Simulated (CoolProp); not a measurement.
The fluid at 415.91 K and 3.99 MPa is throttled through a valve to 2.67 MPa with no heat exchange. The same conditions are run with several fluids, on thermodynamics alone (safety and materials aside).

Computed with CoolProp (reference Helmholtz-energy equation of state of each fluid (C2F6 (R116): Lemmon 2006; R124: de Vries 1995; C3F8 (R218): Lemmon 2006; CF3OCH3 (HFE-143m): Akasaka 2012; R227EA: Lemmon 2016)).

### Question
Rank C2F6 (R116), R124, C3F8 (R218), CF3OCH3 (HFE-143m), R227EA by temperature change (K), highest first.

### Answer
C2F6 (R116) (-4.7), C3F8 (R218) (-8.2), R227EA (-12.5), CF3OCH3 (HFE-143m) (-13.8), R124 (-17.5)

| fluid | final phase | final density (kg/m³) |
|---|---|---|
| C2F6 (R116) | gas | 117 |
| R124 | gas | 161 |
| C3F8 (R218) | supercritical | 186 |
| CF3OCH3 (HFE-143m) | gas | 107 |
| R227EA | gas | 190 |
